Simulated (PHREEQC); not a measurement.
Solution A (4.1 mol/kgw KOH and 0.0063 mol/kgw Na2B4O7) is mixed with solution B (0.095 mol HCl, 3.9e-05 mol NaCl and 0.0046 mol MgCl2 per kg of water) at 25 °C; shares are by mass of water, 1 kg in all. The system is closed to CO2. The run lets Bischofite, Brucite, Carnallite, Halite, Sylvite, Borax, Boric_acid,s, KB5O8:4H2O, K2B4O7:4H2O, NaBO2:4H2O, NaB5O8:5H2O, Teepleite, MgCl2_4H2O precipitate or redissolve, and no other solid.

The series has 11 steps of share of solution B, from 0 to 1.

The numbers come from PHREEQC with the Pitzer model, pitzer.dat.

**Question.** Which solids form, in which order, and at which step of the series does each first stand?

**Answer.** Brucite from share of solution B = 0.1 (pH 14.92), last present at share of solution B = 0.9.

**Question.** Between which two steps does the pH jump most, and from what to what?

**Answer.** Between share of solution B = 0.9 and 1: from 13.38 to 1.11.

In brines, pH and single-ion activities rest on the MacInnes convention.
